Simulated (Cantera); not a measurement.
An adiabatic, constant-volume homogeneous reactor starts with C2H4 : O2 : N2 = 1 : 3.75 : 14.1 (molar parts), equivalence ratio 0.80, at 1550 K and 750 Torr. Integrator tolerance rtol = 1e-08.

Detailed kinetics in Cantera: GRI-Mech 3.0 (53 species, 325 reactions). GRI-Mech 3.0 was tuned for natural gas; its chemistry of ethylene as a main component is partial and can be far from experiment.

### Question
What does this change do: initial temperature 1550 to 1050 K?

### Answer
```json
[
 {"quantity": "time of steepest temperature rise", "before": "28.3 µs", "after": "32.5 ms"},
 {"quantity": "temperature at 4.00 s", "before": "2916 K", "after": "2776 K"},
 {"quantity": "equilibrium temperature", "before": "2916 K", "after": "2776 K"},
 {"quantity": "x(C2H4) at 4.00 s", "before": "<1e-12 (gas-phase equilibrium <1e-12)", "after": "<1e-12 (gas-phase equilibrium <1e-12)"},
 {"quantity": "x(O2) at 4.00 s", "before": "0.0455 (gas-phase equilibrium 0.0455)", "after": "0.0424 (gas-phase equilibrium 0.0424)"},
 {"quantity": "x(HCN) at 4.00 s", "before": "1.63e-9 (gas-phase equilibrium 1.63e-9)", "after": "6.03e-10 (gas-phase equilibrium 6.03e-10)"},
 {"quantity": "x(H2O) at 4.00 s", "before": "0.0774 (gas-phase equilibrium 0.0774)", "after": "0.0886 (gas-phase equilibrium 0.0886)"},
 {"quantity": "x(NO) at 4.00 s", "before": "0.0190 (gas-phase equilibrium 0.0190)", "after": "0.0153 (gas-phase equilibrium 0.0153)"},
 {"quantity": "x(OH) at 4.00 s", "before": "0.0223 (gas-phase equilibrium 0.0223)", "after": "0.0155 (gas-phase equilibrium 0.0155)"},
 {"quantity": "x(NO2) at 4.00 s", "before": "7.62e-6 (gas-phase equilibrium 7.62e-6)", "after": "7.79e-6 (gas-phase equilibrium 7.79e-6)"}
]
```

### Question
What does this change do: C2H4 1 to 2.9 parts?

### Answer
```
quantity                                                            before                                      after
---------------------------------  ---------------------------------------  -----------------------------------------
time of steepest temperature rise                                  28.3 µs                                    22.6 µs
temperature at 4.00 s                                               2916 K                                     2946 K
equilibrium temperature                                             2916 K                                     2946 K
x(C2H4) at 4.00 s                    <1e-12 (gas-phase equilibrium <1e-12)      <1e-12 (gas-phase equilibrium <1e-12)
x(O2) at 4.00 s                      0.0455 (gas-phase equilibrium 0.0455)    6.43e-5 (gas-phase equilibrium 6.43e-5)
x(HCN) at 4.00 s                   1.63e-9 (gas-phase equilibrium 1.63e-9)    9.04e-7 (gas-phase equilibrium 9.04e-7)
x(H2O) at 4.00 s                     0.0774 (gas-phase equilibrium 0.0774)      0.0504 (gas-phase equilibrium 0.0504)
x(NO) at 4.00 s                      0.0190 (gas-phase equilibrium 0.0190)  0.000648 (gas-phase equilibrium 0.000648)
x(OH) at 4.00 s                      0.0223 (gas-phase equilibrium 0.0223)    0.00356 (gas-phase equilibrium 0.00356)
x(NO2) at 4.00 s                   7.62e-6 (gas-phase equilibrium 7.62e-6)    1.05e-8 (gas-phase equilibrium 1.05e-8)
```
Above 3000 K some thermodynamic fits are extrapolated.
